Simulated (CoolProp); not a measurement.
The fluid at 293.15 K and 0.0107 MPa is compressed adiabatically to 0.0672 MPa with isentropic efficiency 0.85. The same conditions are run with several fluids, on thermodynamics alone (safety and materials aside).

The numbers come from the reference Helmholtz-energy equation of state of each fluid (acetone: Lemmon 2006; c-C4F8 (RC318): Platzer 1990; normal hydrogen: Leachman 2009; R1132(E): Akasaka 2024) in CoolProp. The equations of Platzer and Polt are older, rougher fits.

```tsv
fluid	work (kJ/kg)	final temperature (K)	final density (kg/m³)
acetone	99.0	…	1.31
c-C4F8 (RC318)	…	…	5.00
normal hydrogen	3440	531.0	…
R1132(E)	…	…	1.35
```

Question: Fill in the missing entries.

Answer: 
- acetone, final temperature (K): 366.8
- c-C4F8 (RC318), work (kJ/kg): 27.5
- c-C4F8 (RC318), final temperature (K): 328.1
- normal hydrogen, final density (kg/m³): 0.0307
- R1132(E), work (kJ/kg): 93.0
- R1132(E), final temperature (K): 385.6
